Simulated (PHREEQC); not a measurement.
Part of a PHREEQC output (Pitzer model, pitzer.dat) (species under 1e-09 mol/kgw left out):

```
Initial solution 1.

-----------------------------Solution composition------------------------------

	Elements           Molality       Moles

	Mn                7.900e-01   7.900e-01
	S(6)              8.540e-01   8.540e-01

----------------------------Description of solution----------------------------

                                       pH  =   1.864      Charge balance
                                       pe  =   4.000
    Specific Conductance (µS/cm,  20°C)  = 42838
                        Density (g/cm³)  =   1.11304
                               Volume (L)  =   1.01125
                        Activity of water  =   0.985
                 Ionic strength (mol/kgw)  =   3.149e+00
                       Mass of water (kg)  =   1.000e+00
                 Total alkalinity (eq/kg)  =  -1.280e-01
                       Temperature (°C)  =  20.00
                  Electrical balance (eq)  =  -2.263e-10
 Percent error, 100*(Cat-|An|)/(Cat+|An|)  =  -0.00
                               Iterations  =  17
                         Gamma iterations  =   5
                      Osmotic coefficient  =   0.49934
                         Density of water  =   0.99820
                                  Total H  = 1.111404e+02
                                  Total O  = 5.892222e+01

----------------------------Distribution of species----------------------------

                                                    MacInnes  MacInnes
                                MacInnes       Log       Log       Log    mole V
   Species          Molality    Activity  Molality  Activity     Gamma  cm³/mol

   H+              2.628e-02   1.367e-02    -1.580    -1.864    -0.284      0.00
   H2O             5.551e+01   9.851e-01     1.744    -0.007     0.000     18.05
Mn            7.900e-01
   Mn+2            7.900e-01   8.183e-02    -0.102    -1.087    -0.985    -14.83
S(6)          8.540e-01
   SO4-2           7.523e-01   2.105e-02    -0.124    -1.677    -1.553     22.57
   HSO4-           1.017e-01   2.389e-02    -0.993    -1.622    -0.629     41.26

------------------------------Saturation indices-------------------------------

  Phase               SI** log IAP   log K(293 K,   1 atm)

  H2O(g)           -1.64     -0.01    1.63  H2O

**For a gas, SI = log10(fugacity). Fugacity = pressure * phi / 1 atm.
  For ideal gases, phi = 1.
```

### Question
What share of the S does its main species hold, and what mean charge does dissolved S carry?

### Answer
SO4-2 holds 88 % of the S; over all its species the charge per S is -1.88.

No solid was allowed to form. In brines, pH and single-ion activities rest on the MacInnes convention. Rows of some solids may be left out of the saturation table. The pe isn't typed and stays at its default of 4, so the indices of metals, sulfur and redox gases mean little.
